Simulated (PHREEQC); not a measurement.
Na3PO4 is added in steps, without added water, to 1 kg of water holding 15 mmol/kgw H2S, 0.032 mmol/kgw NaHCO3 and 0.3 mmol/kgw NaAsO2, at 25 °C. The system is closed to oxygen. The system is closed to CO2. The run lets Arsenolite, As2S3(am), Nahcolite, Natron precipitate or redissolve, and no other solid.

Base run: PHREEQC, ion-association model, wateq4f.dat. Each further column changes one thing. The table gives pH.

| Na3PO4 added (mol) | base | all activity coefficients set to 1 | Debye-Hückel limiting law | Davies equation for every ion | metal-ligand complexes left out |
|---|---|---|---|---|---|
| 0 | 5.04 | 5.05 | 5.04 | 5.04 | 5.04 |
| 0.0015 | 6.30 | 6.33 | 6.29 | 6.30 | 6.30 |
| 0.003 | 6.65 | 6.70 | 6.64 | 6.65 | 6.65 |
| 0.00525 | 6.98 | 7.07 | 6.96 | 6.98 | 6.98 |
| 0.00675 | 7.16 | 7.27 | 7.14 | 7.16 | 7.17 |
| 0.00825 | 7.34 | 7.47 | 7.31 | 7.34 | 7.34 |
| 0.00975 | 7.53 | 7.67 | 7.49 | 7.53 | 7.53 |
| 0.012 | 7.90 | 8.06 | 7.85 | 7.90 | 7.90 |
| 0.0135 | 8.36 | 8.54 | 8.31 | 8.36 | 8.37 |
| 0.015 | 10.25 | 10.52 | 10.12 | 10.24 | 10.24 |

The polysulfide entries of wateq4f.dat were taken out for this run. H3PO4, which wateq4f.dat lacks, is added to it with the constant of phreeqc.dat.
